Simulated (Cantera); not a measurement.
Source: NASA polynomial tables (part measured, part estimated), evaluated in Cantera. Values are per mole of reaction as written; species without (g) are pure solids or liquids, kept so even where they would boil at 1 bar.

### Question
Between 450 and 850 K, where is each reaction favourable under standard conditions?
- N2O(g) + 3 Si2N2O + 2 H2(g) ⇌ 2 Si3N4 + 2 H2O2(g)

### Answer
- N2O(g) + 3 Si2N2O + 2 H2(g) ⇌ 2 Si3N4 + 2 H2O2(g): ΔG° is 966 kJ at 450 K and 951 kJ at 850 K; it stays positive (K < 1). ΔH° is 969 kJ and ΔS° 21 J/K at 850 K.
